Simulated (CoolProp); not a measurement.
Vapour-liquid equilibrium of R125 (1) + CF3OCH3 (HFE-143m) (2) at 292.8 K; x and y are mole fractions of (1).

Values from CoolProp's multi-fluid Helmholtz-energy mixture model, Lemmon 2005 and Akasaka 2012; pair parameters Bell 2016.

| x | bubble pressure (bar) | y at the bubble point | dew pressure at overall composition x (bar) | liquid density (mol/L) |
|---|---|---|---|---|
| 0.05 | 5.190 | 0.095 | 5.046 | 11.06 |
| 0.125 | 5.647 | 0.224 | 5.288 | 11.01 |
| 0.2 | 6.121 | 0.336 | 5.556 | 10.96 |
| 0.275 | 6.611 | 0.436 | 5.853 | 10.91 |
| 0.35 | 7.115 | 0.523 | 6.184 | 10.85 |
| 0.425 | 7.631 | 0.601 | 6.555 | 10.79 |
| 0.5 | 8.158 | 0.671 | 6.973 | 10.72 |
| 0.575 | 8.695 | 0.733 | 7.449 | 10.65 |
| 0.65 | 9.242 | 0.790 | 7.993 | 10.58 |
| 0.725 | 9.799 | 0.841 | 8.620 | 10.50 |
| 0.8 | 10.37 | 0.889 | 9.348 | 10.42 |
| 0.875 | 10.94 | 0.933 | 10.20 | 10.33 |
| 0.95 | 11.54 | 0.974 | 11.19 | 10.23 |

No azeotrope shows between x = 0.05 and 0.95.

The pair parameters rest on a limited set of measurements; away from them the model extrapolates.
